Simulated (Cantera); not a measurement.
What does this Cantera script print?

```python
import numpy as np
import cantera as ct

gas = ct.Solution("gri30.yaml")
gas.TPX = 600, 101325, {'C2H4': 1, 'O2': 2, 'N2': 24}
inlet = ct.Reservoir(gas, clone=True)
gas.equilibrate("HP")  # start burning
reactor = ct.IdealGasConstPressureReactor(gas, energy="on", clone=False)
exhaust = ct.Reservoir(gas, clone=True)
tau = [0.21, 0.096, 0.044, 0.02, 0.0093, 0.0043, 0.002, 0.0009, 0.00041, 0.00019, 8.7e-05, 4e-05, 1.8e-05][0]
for a, b in ((inlet, reactor), (reactor, exhaust)):
    ct.MassFlowController(a, b, mdot=lambda t: reactor.mass / tau)
net = ct.ReactorNet([reactor])
show = ['C2H4', 'O2', 'HCO', 'CO', 'H2O']

rows = []
print(f"{'tau/s':>10s}{'T/K':>9s}" + "".join(f"{s:>11s}" for s in show))
for tau in [0.21, 0.096, 0.044, 0.02, 0.0093, 0.0043, 0.002, 0.0009, 0.00041, 0.00019, 8.7e-05, 4e-05, 1.8e-05]:
    net.initial_time = 0.0
    net.advance(30 * tau)
    before = gas.X
    net.advance(40 * tau)
    drift = np.max(np.abs(gas.X - before) / (gas.X + 1e-9))
    rows.append([gas.T, *gas[show].X, drift])
    print(f"{tau:10.3e}{gas.T:9.1f}" + "".join(f"{x:11.3e}" for x in gas[show].X))
```

Output:

```
     tau/s      T/K       C2H4         O2        HCO         CO        H2O
 2.100e-01   1430.8  3.320e-04  1.196e-03  2.057e-08  3.576e-02  4.847e-02
 9.600e-02   1422.2  4.662e-04  1.746e-03  4.693e-08  3.752e-02  4.866e-02
 4.400e-02   1409.6  6.702e-04  2.595e-03  1.112e-07  3.967e-02  4.873e-02
 2.000e-02   1389.0  1.020e-03  4.065e-03  2.773e-07  4.226e-02  4.848e-02
 9.300e-03   1345.2  1.851e-03  7.439e-03  7.209e-07  4.530e-02  4.701e-02
 4.300e-03    600.0  3.704e-02  7.407e-02 -6.275e-29 -3.072e-16 -2.963e-16
 2.000e-03    600.0  3.704e-02  7.407e-02 -1.215e-31 -5.941e-19 -5.731e-19
 9.000e-04    600.0  3.704e-02  7.407e-02 -7.184e-33 -3.752e-20 -3.620e-20
 4.100e-04    600.0  3.704e-02  7.407e-02  1.907e-35 -2.370e-21 -2.286e-21
 1.900e-04    600.0  3.704e-02  7.407e-02  4.329e-34 -1.497e-22 -1.444e-22
 8.700e-05    600.0  3.704e-02  7.407e-02  3.964e-34 -9.458e-24 -9.123e-24
 4.000e-05    600.0  3.704e-02  7.407e-02  3.189e-34 -5.974e-25 -5.763e-25
 1.800e-05    600.0  3.704e-02  7.407e-02  2.430e-34 -3.774e-26 -3.640e-26
```

Detailed kinetics in Cantera: GRI-Mech 3.0 (53 species, 325 reactions). GRI-Mech 3.0 was tuned for natural gas; its chemistry of ethylene as a main component is partial and can be far from experiment.
